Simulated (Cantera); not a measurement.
Feed: 1 mol SiC, 0.057 mol CO2, 46 mol N2, equilibrated at 4.80 mbar.

These are equilibrium values from Cantera (NASA tables, ideal gas, pure condensed phases), not measurements of a reactor. Candidate condensed phases: C, Si, SiC, SiO2, Si2N2O, Si3N4; 34 gas species. N2 is the only nitrogen source here; it is nearly inert below about 1500 K, so the nitride shown seldom forms there in practice. Mutual solubility and eutectic melting of coexisting phases are not modelled. Equilibrium is a limit: real reactors are often held back by kinetics, nucleation or transport. All values below are at 1175 °C.

Base state: N2 0.998, CO 0.00206, SiO 1.37e-5 (mole fractions); condensed: SiC(s) + Si2N2O(s).

What changes in the equilibrium state with this change: CO2 from 0.057 to 0.48 mol?


```tsv
species	before	after
N2	0.998	0.983
CO	0.00206	0.0171
SiO	1.37e-5	2.80e-5
SiC(s), mol	0.962	0.680
Si2N2O(s), mol	0.0186	0.159
```
